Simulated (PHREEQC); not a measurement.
Predominance of Mn at 25 °C: total Mn 5e-05 mol/kgw, in an inert sodium salt; pH is set by adding NaOH or an inert acid, and the ionic strength runs from 0.0013 to 0.53 mol/kgw over the map. No CO2 enters from the air. The second axis is log10 of total C(4) in mol/kgw; Mn is present as Mn(2), closed to oxygen. The run lets Rhodochrosite, Pyrochroite precipitate or redissolve, and no other solid.  Each point names the form that holds most of the Mn.

Model: ion-association model, wateq4f.dat, run in PHREEQC.

```
log total C(4) | pH from 4 to 13 in steps of 0.56
    -1 | a  a  a  a  b  b  b  b  b  b  b  b  b  b  b  c  c
  -1.5 | a  a  a  a  b  b  b  b  b  b  b  b  b  b  b  c  c
    -2 | a  a  a  a  a  b  b  b  b  b  b  b  b  b  b  c  c
  -2.5 | a  a  a  a  a  b  b  b  b  b  b  b  b  b  c  c  c
    -3 | a  a  a  a  a  a  b  b  b  b  b  b  b  b  c  c  c
  -3.5 | a  a  a  a  a  a  a  b  b  b  b  b  b  c  c  c  c
    -4 | a  a  a  a  a  a  a  a  b  b  b  b  b  c  c  c  c
  -4.5 | a  a  a  a  a  a  a  a  a  a  b  b  c  c  c  c  c
    -5 | a  a  a  a  a  a  a  a  a  a  a  c  c  c  c  c  c
  -5.5 | a  a  a  a  a  a  a  a  a  a  a  c  c  c  c  c  c
    -6 | a  a  a  a  a  a  a  a  a  a  a  c  c  c  c  c  c
  -6.5 | a  a  a  a  a  a  a  a  a  a  a  c  c  c  c  c  c
    -7 | a  a  a  a  a  a  a  a  a  a  a  c  c  c  c  c  c
```

Key: a = Mn+2, b = Rhodochrosite (solid), c = Pyrochroite (solid).

Phases and species missing from the database can't appear, and slow reactions may keep a real system off this map.
